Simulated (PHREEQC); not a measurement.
0.54 mol of Quartz (SiO2) reacts with 1 kg of water at 40 °C by the database's rate law, with 10 m² per mol, salt factor 1. Oxygen is held at 0.21 atm. The system is closed to CO2. Precipitation was switched off in this run.

The numbers come from PHREEQC with the ion-association model, phreeqc.dat.

```csv
time (s),pH,dissolved Si (mol/kgw),SI of Quartz
187500,6.77,1.17e-7,-3.16
375000,6.77,2.34e-7,-2.86
562500,6.77,3.51e-7,-2.69
750000,6.77,4.67e-7,-2.56
1120000,6.77,7.01e-7,-2.38
1310000,6.77,8.17e-7,-2.32
1500000,6.77,9.34e-7,-2.26
1690000,6.76,1.05e-6,-2.21
1880000,6.76,1.17e-6,-2.16
2060000,6.76,1.28e-6,-2.12
2440000,6.76,1.51e-6,-2.05
2620000,6.76,1.63e-6,-2.02
2810000,6.76,1.75e-6,-1.99
3000000,6.76,1.86e-6,-1.96
```

Species that the database lacks are ignored. Constants without temperature data keep their 25 °C values here.
